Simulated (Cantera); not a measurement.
Standard-state values (1 bar) from the NASA 1993 polynomials, evaluated with Cantera. Values are per mole of reaction as written; species without (g) are pure solids or liquids, kept so even where they would boil at 1 bar.

3 B2O2(g) = 2 O3(g) + 6 B

```tsv
T (K)	ΔH° (kJ)	ΔS° (J/K)	ΔG° (kJ)	log10 K
1000	(withheld)	(withheld)	(withheld)	(withheld)
1150	1665.0	-201.8	1897.0	-86.16
1300	(withheld)	(withheld)	(withheld)	(withheld)
1450	1674.2	-194.7	1956.5	-70.48
1600	1679.8	-191.0	1985.4	-64.82
1750	(withheld)	(withheld)	(withheld)	(withheld)
1900	1693.9	-183.0	2041.5	-56.12
```

Problem. Some entries are withheld; supply them.

Solution. 
- 1000, ΔH° (kJ): 1660.7
- 1000, ΔS° (J/K): -205.7
- 1000, ΔG° (kJ): 1866.5
- 1000, log10 K: -97.49
- 1300, ΔH° (kJ): 1669.3
- 1300, ΔS° (J/K): -198.2
- 1300, ΔG° (kJ): 1927.0
- 1300, log10 K: -77.43
- 1750, ΔH° (kJ): 1686.3
- 1750, ΔS° (J/K): -187.1
- 1750, ΔG° (kJ): 2013.8
- 1750, log10 K: -60.11
